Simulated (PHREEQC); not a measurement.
PHREEQC input (ion-association model, wateq4f.dat):

```
SOLUTION 1
  temp 20
  units mol/kgw
  pH 7 charge
  S(6) 0.24
  Cl 0.14
  Na 0.1
  Cu(2) 0.012
  Sr 0.008
END
```

Output:

```
Initial solution 1.

-----------------------------Solution composition------------------------------

	Elements           Molality       Moles

	Cl                1.400e-01   1.400e-01
	Cu(2)             1.200e-02   1.200e-02
	Na                1.000e-01   1.000e-01
	S(6)              2.400e-01   2.400e-01
	Sr                8.000e-03   8.000e-03

----------------------------Description of solution----------------------------

                                       pH  =   0.665      Charge balance
                                       pe  =   4.000
                        Activity of water  =   0.987
                 Ionic strength (mol/kgw)  =   4.552e-01
                       Mass of water (kg)  =   1.000e+00
                 Total alkalinity (eq/kg)  =  -4.800e-01
                       Temperature (°C)  =  20.00
                  Electrical balance (eq)  =   1.660e-12
 Percent error, 100*(Cat-|An|)/(Cat+|An|)  =   0.00
                               Iterations  =  10
                                  Total H  = 1.114924e+02
                                  Total O  = 5.646622e+01

----------------------------Distribution of species----------------------------

                                               Log       Log       Log    mole V
   Species          Molality    Activity  Molality  Activity     Gamma  cm³/mol

   H+              2.811e-01   2.161e-01    -0.551    -0.665    -0.114      0.00
   OH-             4.828e-14   3.100e-14   -13.316   -13.509    -0.192     (0)
   H2O             5.551e+01   9.869e-01     1.744    -0.006     0.000     18.05
Cl            1.400e-01
   Cl-             1.393e-01   9.088e-02    -0.856    -1.042    -0.186     (0)
   CuCl+           6.407e-04   4.223e-04    -3.193    -3.374    -0.181     (0)
   CuCl2           1.757e-05   1.951e-05    -4.755    -4.710     0.046     (0)
   CuCl3-          8.722e-09   5.748e-09    -8.059    -8.240    -0.181     (0)
   CuCl4-2         1.036e-11   2.328e-12   -10.985   -11.633    -0.648     (0)
Cu(2)         1.200e-02
   Cu+2            8.549e-03   2.214e-03    -2.068    -2.655    -0.587     (0)
   CuSO4           2.793e-03   3.102e-03    -2.554    -2.508     0.046     (0)
   CuCl+           6.407e-04   4.223e-04    -3.193    -3.374    -0.181     (0)
   CuCl2           1.757e-05   1.951e-05    -4.755    -4.710     0.046     (0)
   CuCl3-          8.722e-09   5.748e-09    -8.059    -8.240    -0.181     (0)
   CuOH+           1.534e-10   1.011e-10    -9.814    -9.995    -0.181     (0)
   CuCl4-2         1.036e-11   2.328e-12   -10.985   -11.633    -0.648     (0)
   Cu2(OH)2+2      9.336e-15   2.700e-15   -14.030   -14.569    -0.539     (0)
   Cu(OH)2         8.687e-16   9.647e-16   -15.061   -15.016     0.046     (0)
   Cu(OH)3-        3.620e-28   2.655e-28   -27.441   -27.576    -0.135     (0)
   Cu(OH)4-2       8.363e-40   2.419e-40   -39.078   -39.616    -0.539     (0)
H(0)          6.264e-13
   H2              3.132e-13   3.478e-13   -12.504   -12.459     0.046     (0)
Na            1.000e-01
   Na+             9.660e-02   6.887e-02    -1.015    -1.162    -0.147     (0)
   NaSO4-          3.398e-03   2.375e-03    -2.469    -2.624    -0.156     (0)
O(0)          0.000e+00
   O2              0.000e+00   0.000e+00   -69.161   -69.115     0.046     (0)
S(6)          2.400e-01
   HSO4-           1.989e-01   1.342e-01    -0.701    -0.872    -0.171     (0)
   SO4-2           3.297e-02   7.106e-03    -1.482    -2.148    -0.666     (0)
   NaSO4-          3.398e-03   2.375e-03    -2.469    -2.624    -0.156     (0)
   CuSO4           2.793e-03   3.102e-03    -2.554    -2.508     0.046     (0)
   SrSO4           1.902e-03   2.113e-03    -2.721    -2.675     0.046     (0)
Sr            8.000e-03
   Sr+2            6.098e-03   1.619e-03    -2.215    -2.791    -0.576     (0)
   SrSO4           1.902e-03   2.113e-03    -2.721    -2.675     0.046     (0)
   SrOH+           5.506e-16   3.791e-16   -15.259   -15.421    -0.162     (0)

------------------------------Saturation indices-------------------------------

  Phase               SI** log IAP   log K(293 K,   1 atm)

  Antlerite       -15.76     -7.47    8.29  Cu3(OH)4SO4
  Atacamite       -11.95     -4.37    7.57  Cu2(OH)3Cl
  Brochantite     -24.15     -8.81   15.34  Cu4(OH)6SO4
  Celestite         1.68     -4.94   -6.62  SrSO4
  Chalcanthite     -2.17     -4.83   -2.66  CuSO4:5H2O
  Cu(OH)2         -10.17     -1.34    8.83  Cu(OH)2
  CuOCuSO4        -18.11     -6.13   11.97  CuO:CuSO4
  CuSO4            -8.04     -4.80    3.24  CuSO4
  H2(g)            -9.33    -12.46   -3.13  H2
  H2O(g)           -1.65     -0.01    1.64  H2O
  Halite           -3.77     -2.20    1.57  NaCl
  Langite         -26.10     -8.82   17.29  Cu4(OH)6SO4:H2O
  Melanothallite   -8.62     -4.74    3.88  CuCl2
  Mirabilite       -3.18     -4.53   -1.35  Na2SO4:10H2O
  O2(g)           -66.26    -69.12   -2.85  O2
  Tenorite         -9.14     -1.33    7.81  CuO
  Thenardite       -4.30     -4.47   -0.17  Na2SO4

**For a gas, SI = log10(fugacity). Fugacity = pressure * phi / 1 atm.
  For ideal gases, phi = 1.
```

No solid was allowed to form. The solution is supersaturated, for example in Celestite, so a real one may precipitate; this is no full list. Species that the database lacks are ignored. Rows of some solids may be left out of the saturation table. The pe isn't typed and stays at its default of 4, so the indices of metals, sulfur and redox gases mean little.
